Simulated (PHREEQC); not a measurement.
Part of a PHREEQC output (ion-association model, wateq4f.dat) (species under 1e-09 mol/kgw left out):

```
Initial solution 1.

-----------------------------Solution composition------------------------------

	Elements           Molality       Moles

	B                 1.860e-01   1.860e-01
	Cl                9.900e-04   9.900e-04
	Cu(2)             9.300e-02   9.300e-02
	F                 7.440e-01   7.440e-01
	Na                3.200e-02   3.200e-02
	S(6)              1.600e-02   1.600e-02

----------------------------Description of solution----------------------------

                                       pH  =   2.665      Charge balance
                                       pe  =   4.000
                        Activity of water  =   0.994
                 Ionic strength (mol/kgw)  =   2.917e-01
                       Mass of water (kg)  =   1.000e+00
                 Total alkalinity (eq/kg)  =  -5.590e-01
                       Temperature (°C)  =  75.00
                  Electrical balance (eq)  =   1.663e-12
 Percent error, 100*(Cat-|An|)/(Cat+|An|)  =   0.00
                               Iterations  =  10
                                  Total H  = 1.110595e+02
                                  Total O  = 5.559327e+01

----------------------------Distribution of species----------------------------

                                               Log       Log       Log    mole V
   Species          Molality    Activity  Molality  Activity     Gamma  cm³/mol

   H+              2.819e-03   2.161e-03    -2.550    -2.665    -0.116      0.00
   H2O             5.551e+01   9.941e-01     1.744    -0.003     0.000     18.48
B             1.860e-01
   BF4-            1.714e-01   1.058e-01    -0.766    -0.975    -0.210     (0)
   BF3OH-          8.670e-03   5.352e-03    -2.062    -2.272    -0.210     (0)
   BF2(OH)2-       3.371e-03   2.081e-03    -2.472    -2.682    -0.210     (0)
   H3BO3           2.541e-03   2.717e-03    -2.595    -2.566     0.029     (0)
   BF(OH)3-        6.482e-06   4.002e-06    -5.188    -5.398    -0.210     (0)
   H2BO3-          2.561e-09   1.581e-09    -8.592    -8.801    -0.210     (0)
Cl            9.900e-04
   Cl-             6.740e-04   4.434e-04    -3.171    -3.353    -0.182     (0)
   CuCl+           3.159e-04   2.104e-04    -3.500    -3.677    -0.176     (0)
   CuCl2           7.445e-08   7.962e-08    -7.128    -7.099     0.029     (0)
Cu(2)         9.300e-02
   Cu+2            8.289e-02   2.167e-02    -1.081    -1.664    -0.583     (0)
   CuSO4           7.849e-03   8.395e-03    -2.105    -2.076     0.029     (0)
   CuF+            1.942e-03   1.379e-03    -2.712    -2.860    -0.149     (0)
   CuCl+           3.159e-04   2.104e-04    -3.500    -3.677    -0.176     (0)
   Cu2(OH)2+2      1.199e-06   3.053e-07    -5.921    -6.515    -0.594     (0)
   CuOH+           1.496e-07   9.969e-08    -6.825    -7.001    -0.176     (0)
   CuCl2           7.445e-08   7.962e-08    -7.128    -7.099     0.029     (0)
F             7.440e-01
   BF4-            1.714e-01   1.058e-01    -0.766    -0.975    -0.210     (0)
   HF              1.907e-02   2.039e-02    -1.720    -1.690     0.029     (0)
   BF3OH-          8.670e-03   5.352e-03    -2.062    -2.272    -0.210     (0)
   F-              3.627e-03   2.362e-03    -2.440    -2.627    -0.186     (0)
   BF2(OH)2-       3.371e-03   2.081e-03    -2.472    -2.682    -0.210     (0)
   CuF+            1.942e-03   1.379e-03    -2.712    -2.860    -0.149     (0)
   HF2-            3.209e-04   2.090e-04    -3.494    -3.680    -0.186     (0)
   H2F2            1.428e-04   1.527e-04    -3.845    -3.816     0.029     (0)
   NaF             2.821e-05   3.017e-05    -4.550    -4.520     0.029     (0)
   BF(OH)3-        6.482e-06   4.002e-06    -5.188    -5.398    -0.210     (0)
Na            3.200e-02
   Na+             3.168e-02   2.219e-02    -1.499    -1.654    -0.155     (0)
   NaSO4-          2.935e-04   2.060e-04    -3.532    -3.686    -0.154     (0)
   NaF             2.821e-05   3.017e-05    -4.550    -4.520     0.029     (0)
S(6)          1.600e-02
   CuSO4           7.849e-03   8.395e-03    -2.105    -2.076     0.029     (0)
   SO4-2           6.306e-03   1.412e-03    -2.200    -2.850    -0.650     (0)
   HSO4-           1.551e-03   1.054e-03    -2.809    -2.977    -0.168     (0)
   NaSO4-          2.935e-04   2.060e-04    -3.532    -3.686    -0.154     (0)

------------------------------Saturation indices-------------------------------

  Phase               SI** log IAP   log K(348 K,   1 atm)

  Antlerite        -5.48      2.81    8.29  Cu3(OH)4SO4
  Atacamite        -4.07      1.31    5.37  Cu2(OH)3Cl
  Brochantite      -8.87      6.47   15.34  Cu4(OH)6SO4
  Chalcanthite     -2.04     -4.53   -2.49  CuSO4:5H2O
  Cu(OH)2          -3.37      3.66    7.03  Cu(OH)2
  CuF2             -4.90     -6.92   -2.02  CuF2
  CuF2:2H2O        -1.99     -6.92   -4.93  CuF2:2H2O
  CuOCuSO4         -8.64     -0.85    7.79  CuO:CuSO4
  CuSO4            -5.61     -4.51    1.10  CuSO4
  H2(g)           -13.33    -16.67   -3.34  H2
  H2O(g)           -0.40     -0.00    0.40  H2O
  Halite           -6.69     -5.01    1.68  NaCl
  Langite          -6.15      6.47   12.62  Cu4(OH)6SO4:H2O
  Melanothallite  -10.80     -8.37    2.43  CuCl2
  Mirabilite       -7.07     -6.18    0.88  Na2SO4:10H2O
  O2(g)           -42.14    -45.23   -3.10  O2
  Tenorite         -2.35      3.66    6.02  CuO
  Thenardite       -5.92     -6.16   -0.24  Na2SO4

**For a gas, SI = log10(fugacity). Fugacity = pressure * phi / 1 atm.
  For ideal gases, phi = 1.
```

### Question
What share of the B does its main species hold, and what mean charge does dissolved B carry?

### Answer
BF4- holds 92 % of the B; over all its species the charge per B is -0.99.

Precipitation was switched off in this run. Constants without temperature data keep their 25 °C values here. Real BF4- forms and hydrolyses slowly; the run takes it at equilibrium. Rows of some solids may be left out of the saturation table. The pe isn't typed and stays at its default of 4, so the indices of metals, sulfur and redox gases mean little. Solids whose constants lack an enthalpy keep their 25 °C log K in the table.
